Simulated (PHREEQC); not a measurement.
## Buffer

A solution holds 0.052 mol NaH2PO4, 0.012 mol Na2CO3 and 0.018 mol KCl per kg of water, at 77 °C. Closed to the air; pH follows from the charge balance.

Equilibrium calculation in PHREEQC: ion-association model, phreeqc.dat.

This is a speciation only: nothing precipitates in the calculation.

Task: Estimate the pH.

Result: pH 6.38.

Task: In which forms is C present?

Result: HCO3- 60 %, CO2 39 %, NaHCO3 1.1 % of the C.

At this temperature some constants are extrapolated from 25 °C, and those without enthalpy data are left unchanged.
